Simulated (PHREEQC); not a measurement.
Part of a PHREEQC output (ion-association model, phreeqc.dat) (species under 1e-09 mol/kgw left out):

```
Initial solution 1.

-----------------------------Solution composition------------------------------

	Elements           Molality       Moles

	C(4)              3.700e-04   3.700e-04
	Mg                2.600e-03   2.600e-03
	Na                3.700e-04   3.700e-04
	S(6)              2.600e-03   2.600e-03

----------------------------Description of solution----------------------------

                                       pH  =   8.041      Charge balance
                                       pe  =   4.000
    Specific Conductance (µS/cm,  25°C)  = 523
                        Density (g/cm³)  =   0.99739
                               Volume (L)  =   1.00296
                        Activity of water  =   1.000
                 Ionic strength (mol/kgw)  =   8.796e-03
                       Mass of water (kg)  =   1.000e+00
                 Total alkalinity (eq/kg)  =   3.700e-04
                       Total CO2 (mol/kg)  =   3.700e-04
                       Temperature (°C)  =  25.00
                  Electrical balance (eq)  =   6.765e-17
 Percent error, 100*(Cat-|An|)/(Cat+|An|)  =   0.00
                               Iterations  =   8
                                  Total H  = 1.110128e+02
                                  Total O  = 5.551772e+01

----------------------------Distribution of species----------------------------

                                               Log       Log       Log    mole V
   Species          Molality    Activity  Molality  Activity     Gamma  cm³/mol

   OH-             1.228e-06   1.112e-06    -5.911    -5.954    -0.043     -4.04
   H+              9.922e-09   9.103e-09    -8.003    -8.041    -0.037      0.00
   H2O             5.551e+01   9.999e-01     1.744    -0.000     0.000     18.07
C(4)          3.700e-04
   HCO3-           3.527e-04   3.209e-04    -3.453    -3.494    -0.041     24.76
   CO2             6.555e-06   6.568e-06    -5.183    -5.183     0.001     34.43
   MgHCO3+         6.001e-06   5.440e-06    -5.222    -5.264    -0.043      5.53
   CO3-2           2.412e-06   1.653e-06    -5.618    -5.782    -0.164     -5.03
   MgCO3           2.281e-06   2.286e-06    -5.642    -5.641     0.001    -17.09
   NaHCO3          6.008e-08   6.020e-08    -7.221    -7.220     0.001      1.80
   NaCO3-          1.132e-08   1.027e-08    -7.946    -7.988    -0.042     -0.93
Mg            2.600e-03
   Mg+2            2.103e-03   1.449e-03    -2.677    -2.839    -0.162    -21.63
   MgSO4           4.878e-04   4.888e-04    -3.312    -3.311     0.001      5.84
   MgHCO3+         6.001e-06   5.440e-06    -5.222    -5.264    -0.043      5.53
   MgCO3           2.281e-06   2.286e-06    -5.642    -5.641     0.001    -17.09
   MgOH+           6.334e-07   5.779e-07    -6.198    -6.238    -0.040     (0)
Na            3.700e-04
   Na+             3.673e-04   3.336e-04    -3.435    -3.477    -0.042     -1.39
   NaSO4-          2.644e-06   2.406e-06    -5.578    -5.619    -0.041     14.27
   NaHCO3          6.008e-08   6.020e-08    -7.221    -7.220     0.001      1.80
   NaCO3-          1.132e-08   1.027e-08    -7.946    -7.988    -0.042     -0.93
S(6)          2.600e-03
   SO4-2           2.110e-03   1.439e-03    -2.676    -2.842    -0.166     14.75
   MgSO4           4.878e-04   4.888e-04    -3.312    -3.311     0.001      5.84
   NaSO4-          2.644e-06   2.406e-06    -5.578    -5.619    -0.041     14.27
   HSO4-           1.404e-09   1.273e-09    -8.853    -8.895    -0.042     40.33

------------------------------Saturation indices-------------------------------

  Phase               SI** log IAP   log K(298 K,   1 atm)

  CO2(g)           -3.71     -5.18   -1.47  CO2
  H2(g)           -24.13    -27.23   -3.10  H2
  H2O(g)           -1.50     -0.00    1.50  H2O
  O2(g)           -35.02    -37.92   -2.89  O2

**For a gas, SI = log10(fugacity). Fugacity = pressure * phi / 1 atm.
  For ideal gases, phi = 1.
```

### Question
What share of the Mg does its main species hold, and what mean charge does dissolved Mg carry?

### Answer
Mg+2 holds 81 % of the Mg; over all its species the charge per Mg is 1.62.

No solid was allowed to form. Rows of some solids may be left out of the saturation table. The pe isn't typed and stays at its default of 4, so the indices of metals, sulfur and redox gases mean little.
